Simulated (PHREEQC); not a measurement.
PHREEQC input (ion-association model, phreeqc.dat):

```
SOLUTION 1
  temp 50
  units mmol/kgw
  pH 7 charge
  N(5) 13
  Cl 4.6
  K 4.6
END
```

Output (species under 1e-12 mol/kgw left out):

```
Initial solution 1.

-----------------------------Solution composition------------------------------

	Elements           Molality       Moles

	Cl                4.600e-03   4.600e-03
	K                 4.600e-03   4.600e-03
	N(5)              1.300e-02   1.300e-02

----------------------------Description of solution----------------------------

                                       pH  =   1.937      Charge balance
                                       pe  =   4.000
    Specific Conductance (µS/cm,  50°C)  = 9130
                        Density (g/cm³)  =   0.98865
                               Volume (L)  =   1.01265
                        Activity of water  =   0.999
                 Ionic strength (mol/kgw)  =   1.760e-02
                       Mass of water (kg)  =   1.000e+00
                 Total alkalinity (eq/kg)  =  -1.300e-02
                       Temperature (°C)  =  50.00
                  Electrical balance (eq)  =   6.294e-12
 Percent error, 100*(Cat-|An|)/(Cat+|An|)  =   0.00
                               Iterations  =   9
                                  Total H  = 1.110254e+02
                                  Total O  = 5.554522e+01

----------------------------Distribution of species----------------------------

                                               Log       Log       Log    mole V
   Species          Molality    Activity  Molality  Activity     Gamma  cm³/mol

   H+              1.300e-02   1.157e-02    -1.886    -1.937    -0.051      0.00
   OH-             5.448e-12   4.730e-12   -11.264   -11.325    -0.061     -3.66
   H2O             5.551e+01   9.994e-01     1.744    -0.000     0.000     18.23
Cl            4.600e-03
   Cl-             4.600e-03   3.999e-03    -2.337    -2.398    -0.061     18.35
K             4.600e-03
   K+              4.600e-03   3.996e-03    -2.337    -2.398    -0.061      9.69
N(5)          1.300e-02
   NO3-            1.300e-02   1.125e-02    -1.886    -1.949    -0.063     31.28

------------------------------Saturation indices-------------------------------

  Phase               SI** log IAP   log K(323 K,   1 atm)

  H2(g)           -11.99    -15.12   -3.14  H2
  H2O(g)           -0.92     -0.00    0.92  H2O
  O2(g)           -51.66    -54.69   -3.03  O2
  Sylvite          -5.81     -4.80    1.02  KCl

**For a gas, SI = log10(fugacity). Fugacity = pressure * phi / 1 atm.
  For ideal gases, phi = 1.
```

No solid was allowed to form. Constants without temperature data keep their 25 °C values here. Rows of some solids may be left out of the saturation table. The pe isn't typed and stays at its default of 4, so the indices of metals, sulfur and redox gases mean little. Solids whose constants lack an enthalpy keep their 25 °C log K in the table.
